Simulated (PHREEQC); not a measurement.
Part of a PHREEQC output (ion-association model, phreeqc.dat) (species under 1e-09 mol/kgw left out):

```
Initial solution 1.

-----------------------------Solution composition------------------------------

	Elements           Molality       Moles

	Cu(2)             2.800e-04   2.800e-04
	F                 8.900e-03   8.900e-03
	S(6)              2.800e-04   2.800e-04

----------------------------Description of solution----------------------------

                                       pH  =   2.676      Charge balance
                                       pe  =   4.000
    Specific Conductance (µS/cm,  25°C)  = 928
                        Density (g/cm³)  =   0.99719
                               Volume (L)  =   1.00304
                        Activity of water  =   1.000
                 Ionic strength (mol/kgw)  =   3.269e-03
                       Mass of water (kg)  =   1.000e+00
                 Total alkalinity (eq/kg)  =  -8.900e-03
                       Temperature (°C)  =  25.00
                  Electrical balance (eq)  =   1.909e-13
 Percent error, 100*(Cat-|An|)/(Cat+|An|)  =   0.00
                               Iterations  =   9
                                  Total H  = 1.110213e+02
                                  Total O  = 5.550734e+01

----------------------------Distribution of species----------------------------

                                               Log       Log       Log    mole V
   Species          Molality    Activity  Molality  Activity     Gamma  cm³/mol

   H+              2.236e-03   2.111e-03    -2.651    -2.676    -0.025      0.00
   H2O             5.551e+01   9.998e-01     1.744    -0.000     0.000     18.07
Cu(2)         2.800e-04
   Cu+2            2.640e-04   2.074e-04    -3.578    -3.683    -0.105    -26.53
   CuF+            8.339e-06   7.835e-06    -5.079    -5.106    -0.027     (0)
   CuSO4           7.695e-06   7.701e-06    -5.114    -5.113     0.000     13.09
   CuOH+           1.045e-09   9.821e-10    -8.981    -9.008    -0.027     (0)
F             8.900e-03
   HF              6.569e-03   6.574e-03    -2.183    -2.182     0.000     12.50
   F-              2.211e-03   2.076e-03    -2.655    -2.683    -0.027     -1.29
   HF2-            5.574e-05   5.237e-05    -4.254    -4.281    -0.027     22.08
   CuF+            8.339e-06   7.835e-06    -5.079    -5.106    -0.027     (0)
S(6)          2.800e-04
   SO4-2           2.326e-04   1.819e-04    -3.633    -3.740    -0.107     14.61
   HSO4-           3.973e-05   3.733e-05    -4.401    -4.428    -0.027     40.30
   CuSO4           7.695e-06   7.701e-06    -5.114    -5.113     0.000     13.09

------------------------------Saturation indices-------------------------------

  Phase               SI** log IAP   log K(298 K,   1 atm)

  H2(g)           -13.40    -16.50   -3.10  H2
  H2O(g)           -1.50     -0.00    1.50  H2O
  O2(g)           -56.49    -59.38   -2.89  O2

**For a gas, SI = log10(fugacity). Fugacity = pressure * phi / 1 atm.
  For ideal gases, phi = 1.
```

Problem. What share of the S does its main species hold, and what mean charge does dissolved S carry?

Solution. SO4-2 holds 83 % of the S; over all its species the charge per S is -1.80.

This is a speciation only: nothing precipitates in the calculation. Rows of some solids may be left out of the saturation table. The pe isn't typed and stays at its default of 4, so the indices of metals, sulfur and redox gases mean little.
